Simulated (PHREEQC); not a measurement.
Predominance of Cd at 25 °C: total Cd 0.0008 mol/kgw, in an inert sodium salt; pH is set by adding NaOH or an inert acid, and the ionic strength runs from 0.0051 to 0.44 mol/kgw over the map. No CO2 enters from the air. The second axis is log10 of total C(4) in mol/kgw; Cd is present as Cd, under 0.21 atm of O2. The run lets Cd(OH)2, Otavite precipitate or redissolve, and no other solid.  Each point names the form that holds most of the Cd.

Computed with PHREEQC (ion-association model, wateq4f.dat).

Question: Which form predominates at each of these points? (1) pH 3.67, log total C(4) -1.5; (2) pH 5.67, log total C(4) -1.5; (3) pH 5.67, log total C(4) -1; (4) pH 1, log total C(4) -4.

Answer: (1) Cd+2; (2) Otavite (solid); (3) Otavite (solid); (4) Cd+2.

Phases and species missing from the database can't appear, and slow reactions may keep a real system off this map.
